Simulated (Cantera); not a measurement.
Input (Python, Cantera) and output of one run.

```python
import numpy as np
import cantera as ct

gas_names = """
    N2 MgCL2 H2 Mg
""".split()
cond_names = """
    NH4CL(a) NH4CL(b)
""".split()


# ... load() reads the species with a 1 bar reference pressure and builds the phases ...
species = {s.name: s for s in load("nasa_gas.yaml", gas_names) + load("nasa_condensed.yaml", cond_names)}
# Each term lists the table entries of one substance; the one whose range holds T is used.
reactions = {
    'N2(g) + MgCl2(g) + 4 H2(g) = Mg(g) + 2 NH4Cl':
        [(-1, ['N2']), (-1, ['MgCL2']), (-4, ['H2']), (1, ['Mg']), (2, ['NH4CL(a)', 'NH4CL(b)'])],
}


def pick(names, T):
    return next(species[n] for n in names if species[n].thermo.min_temp <= T <= species[n].thermo.max_temp)


results = []
for label, terms in reactions.items():
    print(label)
    print("     T/K   dH/kJ  dS/(J/K)   dG/kJ   log10 K")
    for T in [375, 450, 525, 600, 675]:
        used = [(nu, pick(names, T)) for nu, names in terms]
        dH = sum(nu * s.thermo.h(T) for nu, s in used) / 1e6
        dS = sum(nu * s.thermo.s(T) for nu, s in used) / 1e3
        dG = dH - T * dS / 1e3
        logK = -dG * 1e6 / (ct.gas_constant * T * np.log(10))
        results.append((label, T, dH, dS, dG, logK, [s.name for _, s in used]))
        print(f"{T:8g} {dH:8.1f} {dS:8.1f} {dG:8.1f} {logK:8.2f}")
```

Output:

```
N2(g) + MgCl2(g) + 4 H2(g) = Mg(g) + 2 NH4Cl
     T/K   dH/kJ  dS/(J/K)   dG/kJ   log10 K
     375    -89.3   -652.2    155.2   -21.62
     450    -87.4   -647.6    204.0   -23.68
     525    -79.7   -630.7    251.4   -25.01
     600    -79.1   -629.6    298.7   -26.00
     675    -77.3   -626.8    345.8   -26.76
```

Cantera with NASA thermochemical tables; ideal gases at 1 bar, condensed phases pure. Condensed species are held in their standard states even where they would react or evaporate.
